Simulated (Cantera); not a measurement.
Standard-state values (1 bar) from the NASA 1993 polynomials, evaluated with Cantera. Values are per mole of reaction as written; species without (g) are pure solids or liquids, kept so even where they would boil at 1 bar.

Question: Between 300 and 950 K, where is each reaction favourable under standard conditions?
- H(g) + Cr2N + NO(g) → 2 CrN + OH(g)
- 3 H2(g) + N(g) + Cr2O3 → 3 H2O(g) + Cr2N
- Cr2O3 + NO(g) + 4 H(g) → Cr2N + 2 H2O2(g)

Answer: 
- H(g) + Cr2N + NO(g) → 2 CrN + OH(g): ΔG° is -339 kJ at 300 K and -255 kJ at 950 K; it stays negative (K > 1). ΔH° is -380 kJ and ΔS° -131 J/K at 950 K.
- 3 H2(g) + N(g) + Cr2O3 → 3 H2O(g) + Cr2N: ΔG° is -190 kJ at 300 K and -174 kJ at 950 K; it stays negative (K > 1). ΔH° is -214 kJ and ΔS° -43 J/K at 950 K.
- Cr2O3 + NO(g) + 4 H(g) → Cr2N + 2 H2O2(g): ΔG° is -162 kJ at 300 K and 5 kJ at 950 K; it changes sign between 900 and 950 K. ΔH° is -258 kJ and ΔS° -277 J/K at 950 K.
